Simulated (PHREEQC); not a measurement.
PHREEQC input (ion-association model, wateq4f.dat):

```
SOLUTION 1
  temp 25
  units mmol/kgw
  pH 7 charge
  Cl 22.2
  Fe(3) 7.3
  Ni 0.15
  S(6) 0.48
END
```

Output (species under 1e-12 mol/kgw left out):

```
Initial solution 1.

-----------------------------Solution composition------------------------------

	Elements           Molality       Moles

	Cl                2.220e-02   2.220e-02
	Fe(3)             7.300e-03   7.300e-03
	Ni                1.500e-04   1.500e-04
	S(6)              4.800e-04   4.800e-04

----------------------------Description of solution----------------------------

                                       pH  =   2.392      Charge balance
                                       pe  =   4.000
                        Activity of water  =   0.999
                 Ionic strength (mol/kgw)  =   3.625e-02
                       Mass of water (kg)  =   1.000e+00
                 Total alkalinity (eq/kg)  =  -1.556e-02
                       Temperature (°C)  =  25.00
                  Electrical balance (eq)  =   1.457e-13
 Percent error, 100*(Cat-|An|)/(Cat+|An|)  =   0.00
                               Iterations  =  12
                                  Total H  = 1.110209e+02
                                  Total O  = 5.551188e+01

----------------------------Distribution of species----------------------------

                                               Log       Log       Log    mole V
   Species          Molality    Activity  Molality  Activity     Gamma  cm³/mol

   H+              4.679e-03   4.056e-03    -2.330    -2.392    -0.062      0.00
   OH-             2.964e-12   2.467e-12   -11.528   -11.608    -0.080     (0)
   H2O             5.551e+01   9.994e-01     1.744    -0.000     0.000     18.07
Cl            2.220e-02
   Cl-             2.138e-02   1.782e-02    -1.670    -1.749    -0.079     (0)
   FeCl+2          7.484e-04   3.786e-04    -3.126    -3.422    -0.296     (0)
   FeCl2+          3.590e-05   3.013e-05    -4.445    -4.521    -0.076     (0)
   NiCl+           3.848e-06   3.230e-06    -5.415    -5.491    -0.076     (0)
   NiCl2           2.072e-07   2.089e-07    -6.684    -6.680     0.004     (0)
   FeCl3           5.323e-08   5.368e-08    -7.274    -7.270     0.004     (0)
Fe(3)         7.300e-03
   Fe+3            2.550e-03   7.038e-04    -2.593    -3.153    -0.559     (0)
   FeOH+2          2.213e-03   1.120e-03    -2.655    -2.951    -0.296     (0)
   FeCl+2          7.484e-04   3.786e-04    -3.126    -3.422    -0.296     (0)
   Fe2(OH)2+4      5.555e-04   3.375e-05    -3.255    -4.472    -1.216     (0)
   FeSO4+          3.721e-04   3.139e-04    -3.429    -3.503    -0.074     (0)
   Fe(OH)2+        1.080e-04   9.138e-05    -3.967    -4.039    -0.073     (0)
   Fe3(OH)4+5      5.126e-05   6.443e-07    -4.290    -6.191    -1.901     (0)
   FeCl2+          3.590e-05   3.013e-05    -4.445    -4.521    -0.076     (0)
   FeHSO4+2        6.865e-06   3.409e-06    -5.163    -5.467    -0.304     (0)
   Fe(SO4)2-       3.327e-07   2.793e-07    -6.478    -6.554    -0.076     (0)
   FeCl3           5.323e-08   5.368e-08    -7.274    -7.270     0.004     (0)
   Fe(OH)3         2.877e-09   2.901e-09    -8.541    -8.537     0.004     (0)
Ni            1.500e-04
   Ni+2            1.454e-04   7.218e-05    -3.838    -4.142    -0.304     (0)
   NiCl+           3.848e-06   3.230e-06    -5.415    -5.491    -0.076     (0)
   NiSO4           5.677e-07   5.724e-07    -6.246    -6.242     0.004     (0)
   NiCl2           2.072e-07   2.089e-07    -6.684    -6.680     0.004     (0)
   NiOH+           2.925e-12   2.455e-12   -11.534   -11.610    -0.076     (0)
   Ni(SO4)2-2      2.518e-12   1.250e-12   -11.599   -11.903    -0.304     (0)
S(6)          4.800e-04
   FeSO4+          3.721e-04   3.139e-04    -3.429    -3.503    -0.074     (0)
   SO4-2           8.066e-05   4.067e-05    -4.093    -4.391    -0.297     (0)
   HSO4-           1.909e-05   1.604e-05    -4.719    -4.795    -0.076     (0)
   FeHSO4+2        6.865e-06   3.409e-06    -5.163    -5.467    -0.304     (0)
   NiSO4           5.677e-07   5.724e-07    -6.246    -6.242     0.004     (0)
   Fe(SO4)2-       3.327e-07   2.793e-07    -6.478    -6.554    -0.076     (0)
   Ni(SO4)2-2      2.518e-12   1.250e-12   -11.599   -11.903    -0.304     (0)

------------------------------Saturation indices-------------------------------

  Phase               SI** log IAP   log K(298 K,   1 atm)

  Bunsenite       -11.81      0.64   12.45  NiO
  Fe(OH)2.7Cl.3     5.82      2.78   -3.04  Fe(OH)2.7Cl0.3
  Fe(OH)3(a)       -0.87      4.02    4.89  Fe(OH)3
  Goethite          5.02      4.02   -1.00  FeOOH
  H2(g)           -12.78    -15.93   -3.15  H2
  H2O(g)           -1.51     -0.00    1.51  H2O
  Hematite         12.05      8.05   -4.01  Fe2O3
  JarositeH        -0.89     -6.28   -5.39  (H3O)Fe3(SO4)2(OH)6
  Maghemite         1.66      8.05    6.39  Fe2O3
  Morenosite       -6.17     -8.53   -2.36  NiSO4:7H2O
  Ni(OH)2         -10.16      0.64   10.80  Ni(OH)2
  Ni4(OH)6SO4     -38.61     -6.61   32.00  Ni4(OH)6SO4
  O2(g)           -57.62    -60.51   -2.89  O2
  Retgersite       -6.49     -8.53   -2.04  NiSO4:6H2O

**For a gas, SI = log10(fugacity). Fugacity = pressure * phi / 1 atm.
  For ideal gases, phi = 1.
```

No solid was allowed to form. Examples of supersaturated solids here: Hematite (slow to form), Goethite (slow to form). Others may be too. Species that the database lacks are ignored. Rows of some solids may be left out of the saturation table. The pe isn't typed and stays at its default of 4, so the indices of metals, sulfur and redox gases mean little.
